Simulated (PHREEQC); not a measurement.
PHREEQC input (Pitzer model, pitzer.dat):

```
SOLUTION 1
  temp 90
  units mol/kgw
  pH 7 charge
  Cl 3.95
  Mg 1.8
  K 0.35
END
```

Output:

```
Initial solution 1.

-----------------------------Solution composition------------------------------

	Elements           Molality       Moles

	Cl                3.950e+00   3.950e+00
	K                 3.500e-01   3.500e-01
	Mg                1.800e+00   1.800e+00

----------------------------Description of solution----------------------------

                                       pH  =   4.620      Charge balance
                                       pe  =   4.000
    Specific Conductance (µS/cm,  90°C)  = 315251
                        Density (g/cm³)  =   1.10585
                               Volume (L)  =   1.08285
                        Activity of water  =   0.870
                 Ionic strength (mol/kgw)  =   5.750e+00
                       Mass of water (kg)  =   1.000e+00
                 Total alkalinity (eq/kg)  =   1.462e-17
                       Temperature (°C)  =  90.00
                  Electrical balance (eq)  =  -1.594e-14
 Percent error, 100*(Cat-|An|)/(Cat+|An|)  =  -0.00
                               Iterations  =  14
                         Gamma iterations  =   5
                      Osmotic coefficient  =   1.26529
                         Density of water  =   0.96531
                                  Total H  = 1.110125e+02
                                  Total O  = 5.550623e+01

----------------------------Distribution of species----------------------------

                                                    MacInnes  MacInnes
                                MacInnes       Log       Log       Log    mole V
   Species          Molality    Activity  Molality  Activity     Gamma  cm³/mol

   H+              1.000e-05   2.399e-05    -5.000    -4.620     0.380      0.00
   OH-             1.914e-07   1.428e-08    -6.718    -7.845    -1.127      5.32
   H2O             5.551e+01   8.702e-01     1.744    -0.060     0.000     18.66
Cl            3.950e+00
   Cl-             3.950e+00   2.395e+00     0.597     0.379    -0.217     20.04
K             3.500e-01
   K+              3.500e-01   2.533e-01    -0.456    -0.596    -0.140     12.31
Mg            1.800e+00
   Mg+2            1.800e+00   1.086e+00     0.255     0.036    -0.219    -20.30
   MgOH+           9.811e-06   6.446e-06    -5.008    -5.191    -0.182     (0)

------------------------------Saturation indices-------------------------------

  Phase               SI** log IAP   log K(363 K,   1 atm)

  Bischofite       -3.37      0.43    3.80  MgCl2:6H2O
  Brucite          -5.41    -15.65  -10.24  Mg(OH)2
  Carnallite       -4.04      0.21    4.26  KMgCl3:6H2O
  H2O(g)           -0.22     -0.06    0.16  H2O
  MgCl2_2H2O       -9.44      0.67   10.11  MgCl2:2H2O
  MgCl2_4H2O       -5.12      0.55    5.67  MgCl2:4H2O
  Sylvite          -1.52     -0.22    1.30  KCl

**For a gas, SI = log10(fugacity). Fugacity = pressure * phi / 1 atm.
  For ideal gases, phi = 1.
```

This is a speciation only: nothing precipitates in the calculation. Constants without temperature data keep their 25 °C values here. Rows of some solids may be left out of the saturation table. The pe isn't typed and stays at its default of 4, so the indices of metals, sulfur and redox gases mean little. Solids whose constants lack an enthalpy keep their 25 °C log K in the table.
